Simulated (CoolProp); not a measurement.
The fluid at 298.15 K and 1.18 MPa is throttled through a valve to 0.663 MPa with no heat exchange. The same conditions are run with several fluids, on thermodynamics alone (safety and materials aside).

Values from CoolProp's reference Helmholtz-energy equation of state of each fluid (normal hydrogen: Leachman 2009; CHF3 (R23): Penoncello 2003; ethane: Bücker 2006; fluorine: de Reuck 1990; hydrogen chloride: Thol 2018).

| fluid | temperature change (K) | final density (kg/m³) |
|---|---|---|
| normal hydrogen | +0.2 | 0.537 |
| CHF3 (R23) | -6.9 | 20.3 |
| ethane | … | … |
| fluorine | … | 10.2 |
| hydrogen chloride | … | … |

Task: Complete the blanks.

Result: 
- ethane, temperature change (K): -6.1
- ethane, final density (kg/m³): 8.69
- fluorine, temperature change (K): -1.0
- hydrogen chloride, temperature change (K): -8.2
- hydrogen chloride, final density (kg/m³): 10.5
